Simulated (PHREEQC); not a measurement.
Make-up at 25 °C: 17 mmol/kgw NiSO4 and 89 mmol/kgw NiCl2. Closed to the air; pH follows from the charge balance.

Equilibrium calculation in PHREEQC: ion-association model, wateq4f.dat.

### Question
Give the saturation index SI = log(IAP/K) of Morenosite (NiSO4:7H2O), Ni(OH)2 (Ni(OH)2), before anything precipitates. Which could form?

### Answer
Morenosite -1.95; Ni(OH)2 -0.89. All of them are undersaturated. (pH 5.76.)
